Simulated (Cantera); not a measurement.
A closed system holds: 1 mol Ti, 14 mol NH3, 140 mol N2, 0.51 mol H2O, equilibrated at 5.25 Torr.

Cantera equilibrium calculation (NASA polynomials, part measured and part estimated; ideal gas, pure solids and liquids). Candidate condensed phases: H2O, Ti, TiN, TiO, TiO2, Ti2O3, Ti3O5, Ti4O7; 27 gas species. Mutual solubility and eutectic melting of coexisting phases are not modelled. TiN: taken at fixed stoichiometry. Condensed phases not in the tables: Magnéli phases beyond Ti4O7. Rates play no part.

Question: At 927 °C, list the 3 most abundant gas species with their mole fractions, and the condensed phases.

Answer: N2 0.872, H2 0.128, H2O 2.59e-5. Condensed: TiN(s) + Ti4O7(s).
